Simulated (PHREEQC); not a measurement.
Part of a PHREEQC output (ion-association model, phreeqc.dat) (species under 1e-09 mol/kgw left out):

```
Initial solution 1.

-----------------------------Solution composition------------------------------

	Elements           Molality       Moles

	F                 3.600e-01   3.600e-01
	N(-3)             1.980e+00   1.980e+00

----------------------------Description of solution----------------------------

                                       pH  =  10.453      Charge balance
                                       pe  =   4.000
    Specific Conductance (µS/cm,  15°C)  = 27126
                        Density (g/cm³)  =   0.99544
                               Volume (L)  =   1.04570
                        Activity of water  =   0.960
                 Ionic strength (mol/kgw)  =   3.602e-01
                       Mass of water (kg)  =   1.000e+00
                 Total alkalinity (eq/kg)  =   1.620e+00
                       Temperature (°C)  =  15.00
                  Electrical balance (eq)  =  -5.338e-16
 Percent error, 100*(Cat-|An|)/(Cat+|An|)  =  -0.00
                               Iterations  =   7
                                  Total H  = 1.173128e+02
                                  Total O  = 5.550640e+01

----------------------------Distribution of species----------------------------

                                               Log       Log       Log    mole V
   Species          Molality    Activity  Molality  Activity     Gamma  cm³/mol

   OH-             1.865e-04   1.236e-04    -3.729    -3.908    -0.179     -3.74
   H2O             5.551e+01   9.602e-01     1.744    -0.018     0.000     18.03
F             3.600e-01
   F-              3.600e-01   2.387e-01    -0.444    -0.622    -0.179     -1.02
   HF2-            1.204e-08   8.848e-09    -7.919    -8.053    -0.134     21.98
   HF              9.733e-09   1.057e-08    -8.012    -7.976     0.036     11.97
N(-3)         1.980e+00
   NH3             1.620e+00   1.760e+00     0.209     0.245     0.036     23.89
   NH4+            3.602e-01   2.262e-01    -0.443    -0.645    -0.202     17.95

------------------------------Saturation indices-------------------------------

  Phase               SI** log IAP   log K(288 K,   1 atm)

  H2(g)           -28.94    -32.01   -3.07  H2
  H2O(g)           -1.79     -0.02    1.77  H2O
  NH3(g)           -1.77      0.25    2.01  NH3
  O2(g)           -28.92    -31.73   -2.81  O2

**For a gas, SI = log10(fugacity). Fugacity = pressure * phi / 1 atm.
  For ideal gases, phi = 1.
```

Question: What share of the N does its main species hold, and what mean charge does dissolved N carry?

Answer: NH3 holds 82 % of the N; over all its species the charge per N is 0.18.

This is a speciation only: nothing precipitates in the calculation. Complexes and solids missing from the database can't appear. Rows of some solids may be left out of the saturation table. The pe isn't typed and stays at its default of 4, so the indices of metals, sulfur and redox gases mean little. Solids whose constants lack an enthalpy keep their 25 °C log K in the table.
